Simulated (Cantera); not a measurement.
**Reactions in the system Cl-O-Ti**

Source: NASA polynomial tables (part measured, part estimated), evaluated in Cantera. Values are per mole of reaction as written; species without (g) are pure solids or liquids, kept so even where they would boil at 1 bar.

2 TiCl2 + O3(g) = 4 Cl(g) + Ti2O3

```csv
T (K),ΔH° (kJ),ΔS° (J/K),ΔG° (kJ),log10 K
1125,-133.4,347.1,-523.9,24.32
1150,-133.3,347.2,-532.6,24.19
1175,-133.2,347.3,-541.3,24.06
1200,-133.2,347.3,-549.9,23.94
1225,-133.2,347.3,-558.6,23.82
1250,-133.2,347.3,-567.3,23.71
1275,-133.2,347.3,-576.0,23.60
1300,-133.3,347.2,-584.7,23.49
```

3 TiOCl2(g) + 3 TiCl2 = 4 TiCl3(g) + Ti2O3

```json
[
 {"T (K)": "1125", "ΔH° (kJ)": "-503.1", "ΔS° (J/K)": "106.1", "ΔG° (kJ)": "-622.5", "log10 K": "28.90"},
 {"T (K)": "1150", "ΔH° (kJ)": "-503.6", "ΔS° (J/K)": "105.7", "ΔG° (kJ)": "-625.1", "log10 K": "28.39"},
 {"T (K)": "1175", "ΔH° (kJ)": "-504.2", "ΔS° (J/K)": "105.2", "ΔG° (kJ)": "-627.8", "log10 K": "27.91"},
 {"T (K)": "1200", "ΔH° (kJ)": "-504.8", "ΔS° (J/K)": "104.6", "ΔG° (kJ)": "-630.4", "log10 K": "27.44"},
 {"T (K)": "1225", "ΔH° (kJ)": "-505.5", "ΔS° (J/K)": "104.1", "ΔG° (kJ)": "-633.0", "log10 K": "26.99"},
 {"T (K)": "1250", "ΔH° (kJ)": "-506.2", "ΔS° (J/K)": "103.6", "ΔG° (kJ)": "-635.6", "log10 K": "26.56"},
 {"T (K)": "1275", "ΔH° (kJ)": "-506.9", "ΔS° (J/K)": "103.0", "ΔG° (kJ)": "-638.2", "log10 K": "26.14"},
 {"T (K)": "1300", "ΔH° (kJ)": "-507.6", "ΔS° (J/K)": "102.4", "ΔG° (kJ)": "-640.8", "log10 K": "25.75"}
]
```

12 Cl(g) + 3 TiO2 = 2 O3(g) + 3 TiCl4(g)

| T (K) | ΔH° (kJ) | ΔS° (J/K) | ΔG° (kJ) | log10 K |
|---|---|---|---|---|
| 1125 | -681.1 | -678.1 | 81.8 | -3.80 |
| 1150 | -682.6 | -679.5 | 98.8 | -4.49 |
| 1175 | -684.1 | -680.7 | 115.8 | -5.15 |
| 1200 | -685.5 | -682.0 | 132.8 | -5.78 |
| 1225 | -687.0 | -683.2 | 149.9 | -6.39 |
| 1250 | -688.5 | -684.4 | 167.0 | -6.98 |
| 1275 | -689.9 | -685.5 | 184.1 | -7.54 |
| 1300 | -691.4 | -686.7 | 201.3 | -8.09 |
